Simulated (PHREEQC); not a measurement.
## Hard or scaling water: speciation

Solution (25 °C): 0.0029 mol/kgw MgCl2, 0.0014 mol/kgw Na2HPO4 and 1.5e-05 mol/kgw H4SiO4. Closed to the air; pH follows from the charge balance.

Computed with PHREEQC (ion-association model, wateq4f.dat).

**Question.** Give the saturation index SI = log(IAP/K) of Chalcedony (SiO2), SiO2(a) (SiO2), Brucite (Mg(OH)2), Quartz (SiO2), before anything precipitates. Which could form?

**Answer.** Chalcedony -1.28; SiO2(a) -2.12; Brucite -3.86; Quartz -0.85. All of them are undersaturated. (pH 7.90.)

H3PO4, which wateq4f.dat lacks, is added to it with the constant of phreeqc.dat.

A positive SI says that a solid can form, not how fast.
